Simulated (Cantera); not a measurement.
Input: 1 mol C₂F₆, 4.6 mol H₂, 0.018 mol CH₄, equilibrated at 1002 °C and 0.0480 Torr.

Cantera equilibrium calculation (NASA polynomials, part measured and part estimated; ideal gas, pure solids and liquids). Candidate condensed phases: C, C₆H₆, C₇H₈, C₈H₁₈; 95 gas species. The feed counts by its element totals alone. Rates play no part.

Base state: HF 0.786, H₂ 0.214, H 4.26e-5 (mole fractions); condensed: C(graphite).

What changes in the equilibrium state with this change: C₂F₆ replaced by CHF₃?


```csv
species,before,after
H₂,0.214,0.548
HF,0.786,0.452
H,4.26e-5,6.82e-5
"C(graphite), mol",2.02,1.02
```

What changes in the equilibrium state with this change: temperature from 1002 °C to 1527 °C?


```
species            before    after
----------------  -------  -------
HF                  0.786    0.778
H₂                  0.214    0.202
H                 4.26e-5   0.0201
F                   <1e-9  1.29e-5
C₂H₂ (acetylene)  8.23e-8  3.54e-5
C(graphite), mol     2.02     2.02
```
